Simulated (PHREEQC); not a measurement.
Part of a PHREEQC output (ion-association model, phreeqc.dat) (species under 1e-09 mol/kgw left out):

```
Initial solution 1.

-----------------------------Solution composition------------------------------

	Elements           Molality       Moles

	Cl                5.800e-04   5.800e-04
	Li                5.800e-04   5.800e-04
	Mn(2)             5.500e-04   5.500e-04
	S(6)              5.750e-03   5.750e-03

----------------------------Description of solution----------------------------

                                       pH  =   2.210      Charge balance
                                       pe  =   4.000
    Specific Conductance (µS/cm,  80°C)  = 6900
                        Density (g/cm³)  =   0.97222
                               Volume (L)  =   1.02921
                        Activity of water  =   1.000
                 Ionic strength (mol/kgw)  =   1.068e-02
                       Mass of water (kg)  =   1.000e+00
                 Total alkalinity (eq/kg)  =  -1.040e-02
                       Temperature (°C)  =  80.00
                  Electrical balance (eq)  =   2.142e-15
 Percent error, 100*(Cat-|An|)/(Cat+|An|)  =   0.00
                               Iterations  =   9
                                  Total H  = 1.110228e+02
                                  Total O  = 5.552922e+01

----------------------------Distribution of species----------------------------

                                               Log       Log       Log    mole V
   Species          Molality    Activity  Molality  Activity     Gamma  cm³/mol

   H+              6.841e-03   6.169e-03    -2.165    -2.210    -0.045      0.00
   H2O             5.551e+01   9.998e-01     1.744    -0.000     0.000     18.54
Cl            5.800e-04
   Cl-             5.794e-04   5.138e-04    -3.237    -3.289    -0.052     17.46
   MnCl+           6.088e-07   5.423e-07    -6.216    -6.266    -0.050      0.87
Li            5.800e-04
   Li+             5.768e-04   5.155e-04    -3.239    -3.288    -0.049     -2.51
   LiSO4-          3.248e-06   2.893e-06    -5.488    -5.539    -0.050     (0)
Mn(2)         5.500e-04
   Mn+2            4.061e-04   2.591e-04    -3.391    -3.587    -0.195    -20.66
   MnSO4           1.433e-04   1.436e-04    -3.844    -3.843     0.001      8.93
   MnCl+           6.088e-07   5.423e-07    -6.216    -6.266    -0.050      0.87
S(6)          5.750e-03
   HSO4-           3.559e-03   3.160e-03    -2.449    -2.500    -0.052     41.38
   SO4-2           2.044e-03   1.286e-03    -2.689    -2.891    -0.201     15.41
   MnSO4           1.433e-04   1.436e-04    -3.844    -3.843     0.001      8.93
   LiSO4-          3.248e-06   2.893e-06    -5.488    -5.539    -0.050     (0)

------------------------------Saturation indices-------------------------------

  Phase               SI** log IAP   log K(353 K,   1 atm)

  H2(g)           -12.64    -15.77   -3.13  H2
  H2O(g)           -0.33     -0.00    0.33  H2O
  Hausmannite     -34.62     14.92   49.54  Mn3O4
  Manganite       -18.30      7.04   25.34  MnOOH
  O2(g)           -42.75    -45.85   -3.11  O2
  Pyrochroite     -14.37      0.83   15.20  Mn(OH)2
  Pyrolusite      -20.70     13.25   33.95  MnO2:H2O

**For a gas, SI = log10(fugacity). Fugacity = pressure * phi / 1 atm.
  For ideal gases, phi = 1.
```

### Question
What share of the Mn does its main species hold, and what mean charge does dissolved Mn carry?

### Answer
Mn+2 holds 74 % of the Mn; over all its species the charge per Mn is 1.48.

Precipitation was switched off in this run. Constants without temperature data keep their 25 °C values here. Rows of some solids may be left out of the saturation table. The pe isn't typed and stays at its default of 4, so the indices of metals, sulfur and redox gases mean little. Solids whose constants lack an enthalpy keep their 25 °C log K in the table.
